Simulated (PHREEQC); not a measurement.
PHREEQC input (Pitzer model, pitzer.dat):

```
SOLUTION 1
  temp 25
  units mol/kgw
  pH 7 charge
  S(6) 1.02
  Na 7.22
  K 0.42
  Cl 5.6
END
```

Output (species under 1e-12 mol/kgw left out):

```
Initial solution 1.

-----------------------------Solution composition------------------------------

	Elements           Molality       Moles

	Cl                5.600e+00   5.600e+00
	K                 4.200e-01   4.200e-01
	Na                7.220e+00   7.220e+00
	S(6)              1.020e+00   1.020e+00

----------------------------Description of solution----------------------------

                                       pH  =   7.032      Charge balance
                                       pe  =   4.000
    Specific Conductance (µS/cm,  25°C)  = 219146
                        Density (g/cm³)  =   1.26921
                               Volume (L)  =   1.16524
                        Activity of water  =   0.726
                 Ionic strength (mol/kgw)  =   8.660e+00
                       Mass of water (kg)  =   1.000e+00
                 Total alkalinity (eq/kg)  =   9.790e-17
                       Temperature (°C)  =  25.00
                  Electrical balance (eq)  =  -4.752e-14
 Percent error, 100*(Cat-|An|)/(Cat+|An|)  =  -0.00
                               Iterations  =  15
                         Gamma iterations  =   6
                      Osmotic coefficient  =   1.24626
                         Density of water  =   0.99704
                                  Total H  = 1.110124e+02
                                  Total O  = 5.958622e+01

----------------------------Distribution of species----------------------------

                                                    MacInnes  MacInnes
                                MacInnes       Log       Log       Log    mole V
   Species          Molality    Activity  Molality  Activity     Gamma  cm³/mol

   OH-             2.109e-07   7.906e-08    -6.676    -7.102    -0.426      8.08
   H+              1.128e-08   9.295e-08    -7.948    -7.032     0.916      0.00
   H2O             5.551e+01   7.260e-01     1.744    -0.139     0.000     18.07
Cl            5.600e+00
   Cl-             5.600e+00   3.813e+00     0.748     0.581    -0.167     20.44
K             4.200e-01
   K+              4.200e-01   3.120e-01    -0.377    -0.506    -0.129     13.28
Na            7.220e+00
   Na+             7.220e+00   1.106e+01     0.859     1.044     0.185      1.79
S(6)          1.020e+00
   SO4-2           1.020e+00   6.120e-03     0.009    -2.213    -2.222     28.72
   HSO4-           1.996e-07   5.419e-08    -6.700    -7.266    -0.566     42.28

------------------------------Saturation indices-------------------------------

  Phase               SI** log IAP   log K(298 K,   1 atm)

  Arcanite         -1.35     -3.22   -1.88  K2SO4
  Glaserite        -1.10     -4.90   -3.80  NaK3(SO4)2
  H2O(g)           -1.64     -0.14    1.50  H2O
  Halite            0.04      1.62    1.58  NaCl
  Mirabilite       -0.28     -1.52   -1.24  Na2SO4:10H2O
  Misenite        -50.92    -61.73  -10.81  K8H6(SO4)7
  Sylvite          -0.83      0.08    0.90  KCl
  Thenardite        0.17     -0.13   -0.30  Na2SO4

**For a gas, SI = log10(fugacity). Fugacity = pressure * phi / 1 atm.
  For ideal gases, phi = 1.
```

Precipitation was switched off in this run. Saturation is exceeded, for instance for Thenardite; the values hold only as long as no solid forms. Rows of some solids may be left out of the saturation table. The pe isn't typed and stays at its default of 4, so the indices of metals, sulfur and redox gases mean little.
